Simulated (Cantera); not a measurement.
A Cantera script and its output.

```python
import numpy as np
import cantera as ct

gas = ct.Solution("gri30.yaml")
gas.TPX = 1375, 100000, {'CH4': 1, 'CO2': 4.5}
reactor = ct.IdealGasConstPressureReactor(gas, energy="off", clone=False)
net = ct.ReactorNet([reactor])
net.rtol, net.atol = 1e-08, 1e-18
show = ['CH4', 'CO2', 'CH2O', 'CH2', 'O2', 'H2O2']
times = np.geomspace(2e-06, 40, 10)

steps = ct.SolutionArray(gas, extra=["t"])
rows = []
print(f"{'t/s':>10s}{'T/K':>9s}{'P/Pa':>11s}" + "".join(f"{s:>11s}" for s in show))
for t in times:
    while net.time < t:
        t_next = net.step()
        steps.append(gas.state, t=t_next)
    rows.append([np.interp(t, steps.t, y) for y in (steps.T, steps.P, *steps(*show).X.T)])
    print(f"{t:10.3e}{rows[-1][0]:9.1f}{rows[-1][1]:11.4g}" + "".join(f"{x:11.3e}" for x in rows[-1][2:]))
rate = np.gradient(steps.T, steps.t)
print("integrator steps:", len(steps.t))
if steps.T.max() > steps.T[0] + 200:
    print(f"time of steepest temperature rise: {steps.t[rate.argmax()]:.4e} s")
gas.TPX = 1375, 100000, {'CH4': 1, 'CO2': 4.5}
gas.equilibrate("TP")
print(f"equilibrium (TP): T = {gas.T:.1f} K  " + "  ".join(f"{s} {gas[s].X[0]:.3e}" for s in show))
```

It prints:

```
       t/s      T/K       P/Pa        CH4        CO2       CH2O        CH2         O2       H2O2
 2.000e-06   1375.0      1e+05  1.818e-01  8.182e-01  2.779e-16  9.869e-17  2.112e-21  1.096e-21
 1.295e-05   1375.0      1e+05  1.818e-01  8.182e-01  2.387e-14  2.729e-15  1.865e-20  1.481e-20
 8.385e-05   1375.0      1e+05  1.818e-01  8.182e-01  3.219e-12  8.963e-14  2.342e-19  1.163e-19
 5.429e-04   1375.0      1e+05  1.818e-01  8.182e-01  6.699e-10  3.108e-12  3.205e-18  2.433e-19
 3.515e-03   1375.0      1e+05  1.818e-01  8.182e-01  4.189e-08  1.758e-11  2.279e-17  2.189e-19
 2.276e-02   1375.0      1e+05  1.815e-01  8.181e-01  4.632e-07  4.017e-11  1.666e-16  3.075e-19
 1.474e-01   1375.0      1e+05  1.795e-01  8.173e-01  1.514e-06  1.062e-10  2.680e-15  2.331e-18
 9.541e-01   1375.0      1e+05  1.656e-01  8.026e-01  1.364e-06  9.793e-11  7.970e-14  6.529e-17
 6.178e+00   1375.0      1e+05  1.059e-01  6.910e-01  2.426e-06  2.699e-10  3.992e-13  1.884e-15
 4.000e+01   1375.0      1e+05  2.150e-02  4.694e-01  1.959e-06  5.148e-10  1.987e-13  1.469e-14
integrator steps: 1462
equilibrium (TP): T = 1375.0 K  CH4 7.337e-08  CO2 3.071e-01  CH2O 2.083e-08  CH2 1.127e-16  O2 2.103e-13  H2O2 6.912e-15
```

Cantera simulation using GRI-Mech 3.0 (53 species, 325 reactions); the numbers are that mechanism's predictions, not measurements.
